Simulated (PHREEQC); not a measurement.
PHREEQC input (Pitzer model, pitzer.dat):

```
SOLUTION 1
  temp 10
  units mmol/kgw
  pH 7 charge
  S(6) 7.5
  B 0.043
  Cl 17
  Na 17
END
```

Output:

```
Initial solution 1.

-----------------------------Solution composition------------------------------

	Elements           Molality       Moles

	B                 4.300e-05   4.300e-05
	Cl                1.700e-02   1.700e-02
	Na                1.700e-02   1.700e-02
	S(6)              7.500e-03   7.500e-03

----------------------------Description of solution----------------------------

                                       pH  =   1.962      Charge balance
                                       pe  =   4.000
    Specific Conductance (µS/cm,  10°C)  = 4565
                        Density (g/cm³)  =   1.00102
                               Volume (L)  =   1.00071
                        Activity of water  =   0.999
                 Ionic strength (mol/kgw)  =   3.533e-02
                       Mass of water (kg)  =   1.000e+00
                 Total alkalinity (eq/kg)  =  -1.500e-02
                       Temperature (°C)  =  10.00
                  Electrical balance (eq)  =  -5.882e-14
 Percent error, 100*(Cat-|An|)/(Cat+|An|)  =  -0.00
                               Iterations  =  15
                         Gamma iterations  =   3
                      Osmotic coefficient  =   0.93162
                         Density of water  =   0.99970
                                  Total H  = 1.110276e+02
                                  Total O  = 5.553635e+01

----------------------------Distribution of species----------------------------

                                                    MacInnes  MacInnes
                                MacInnes       Log       Log       Log    mole V
   Species          Molality    Activity  Molality  Activity     Gamma  cm³/mol

   H+              1.291e-02   1.090e-02    -1.889    -1.962    -0.074      0.00
   OH-             3.253e-13   2.696e-13   -12.488   -12.569    -0.082     -4.85
   H2O             5.551e+01   9.991e-01     1.744    -0.000     0.000     18.02
B             4.300e-05
   B(OH)3          4.300e-05   4.300e-05    -4.367    -4.367    -0.000     37.81
   B(OH)4-         2.767e-12   2.273e-12   -11.558   -11.643    -0.085     (0)
   B3O3(OH)4-      2.689e-19   2.166e-19   -18.570   -18.664    -0.094     (0)
   B4O5(OH)4-2     4.657e-30   2.118e-30   -29.332   -29.674    -0.342     (0)
Cl            1.700e-02
   Cl-             1.700e-02   1.426e-02    -1.770    -1.846    -0.076     17.50
Na            1.700e-02
   Na+             1.700e-02   1.436e-02    -1.770    -1.843    -0.073     -2.25
S(6)          7.500e-03
   SO4-2           5.414e-03   2.550e-03    -2.267    -2.594    -0.327     12.52
   HSO4-           2.086e-03   1.766e-03    -2.681    -2.753    -0.073     39.02

------------------------------Saturation indices-------------------------------

  Phase               SI** log IAP   log K(283 K,   1 atm)

  Borax           -29.69    -17.23   12.46  Na2(B4O5(OH)4):8H2O
  Boric_acid,s     -4.34     -4.37   -0.03  B(OH)3
  H2O(g)           -1.91     -0.00    1.91  H2O
  Halite           -5.23     -3.69    1.54  NaCl
  Mirabilite       -4.32     -6.28   -1.97  Na2SO4:10H2O
  NaB5O8:5H2O     -27.61    -21.71    5.89  NaB5O8:5H2O
  NaBO2:4H2O      -13.82     -4.25    9.57  NaBO2:4H2O
  Thenardite       -6.05     -6.28   -0.23  Na2SO4

**For a gas, SI = log10(fugacity). Fugacity = pressure * phi / 1 atm.
  For ideal gases, phi = 1.
```

Precipitation was switched off in this run. Complexes and solids missing from the database can't appear. Away from 25 °C the constants follow the database's enthalpies or fits; those with neither stay at their 25 °C values. Rows of some solids may be left out of the saturation table. The pe isn't typed and stays at its default of 4, so the indices of metals, sulfur and redox gases mean little. Solids whose constants lack an enthalpy keep their 25 °C log K in the table.
